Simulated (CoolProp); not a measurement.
Properties of CF3OCH3 (HFE-143m) along the isotherm 420 K.

Model: reference Helmholtz-energy equation of state, Akasaka 2012, in CoolProp.

```csv
p (bar),phase,density (kg/m³),Joule-Thomson coefficient (K/MPa),isothermal compressibility (1/MPa)
2.28,gas,6.637,8.018,4.458
4.56,gas,13.50,8.096,2.267
6.83,gas,20.56,8.177,1.541
9.11,gas,27.92,8.261,1.177
11.4,gas,35.59,8.349,0.9591
13.7,gas,43.60,8.441,0.8150
15.9,gas,51.57,8.533,0.7171
18.2,gas,60.26,8.631,0.6412
```
